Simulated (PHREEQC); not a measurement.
PHREEQC input (ion-association model, phreeqc.dat):

```
SOLUTION 1
  temp 25
  units mol/kgw
  pH 7 charge
  N(-3) 0.055
  C(4) 0.00142
  K 0.00158
END
```

Output (species under 1e-08 mol/kgw left out):

```
Initial solution 1.

-----------------------------Solution composition------------------------------

	Elements           Molality       Moles

	C(4)              1.420e-03   1.420e-03
	K                 1.580e-03   1.580e-03
	N(-3)             5.500e-02   5.500e-02

----------------------------Description of solution----------------------------

                                       pH  =  10.793      Charge balance
                                       pe  =   4.000
    Specific Conductance (µS/cm,  25°C)  = 510
                        Density (g/cm³)  =   0.99680
                               Volume (L)  =   1.00431
                        Activity of water  =   0.999
                 Ionic strength (mol/kgw)  =   4.315e-03
                       Mass of water (kg)  =   1.000e+00
                 Total alkalinity (eq/kg)  =   5.658e-02
                       Total CO2 (mol/kg)  =   1.420e-03
                       Temperature (°C)  =  25.00
                  Electrical balance (eq)  =   1.106e-13
 Percent error, 100*(Cat-|An|)/(Cat+|An|)  =   0.00
                               Iterations  =   8
                                  Total H  = 1.111800e+02
                                  Total O  = 5.551115e+01

----------------------------Distribution of species----------------------------

                                               Log       Log       Log    mole V
   Species          Molality    Activity  Molality  Activity     Gamma  cm³/mol

   OH-             6.745e-04   6.278e-04    -3.171    -3.202    -0.031     -4.07
   H2O             5.551e+01   9.990e-01     1.744    -0.000     0.000     18.07
C(4)          1.420e-03
   CO3-2           1.110e-03   8.421e-04    -2.955    -3.075    -0.120     -5.14
   HCO3-           3.099e-04   2.892e-04    -3.509    -3.539    -0.030     24.72
   CO2             1.047e-08   1.048e-08    -7.980    -7.980     0.000     34.43
K             1.580e-03
   K+              1.580e-03   1.471e-03    -2.801    -2.832    -0.031      9.04
N(-3)         5.500e-02
   NH3             5.338e-02   5.343e-02    -1.273    -1.272     0.000     24.42
   NH4+            1.625e-03   1.510e-03    -2.789    -2.821    -0.032     17.99

------------------------------Saturation indices-------------------------------

  Phase               SI** log IAP   log K(298 K,   1 atm)

  CO2(g)           -6.51     -7.98   -1.47  CO2
  H2(g)           -29.63    -32.74   -3.10  H2
  H2O(g)           -1.50     -0.00    1.50  H2O
  NH3(g)           -3.07     -1.27    1.80  NH3
  O2(g)           -24.02    -26.91   -2.89  O2

**For a gas, SI = log10(fugacity). Fugacity = pressure * phi / 1 atm.
  For ideal gases, phi = 1.
```

This is a speciation only: nothing precipitates in the calculation. Rows of some solids may be left out of the saturation table. The pe isn't typed and stays at its default of 4, so the indices of metals, sulfur and redox gases mean little.
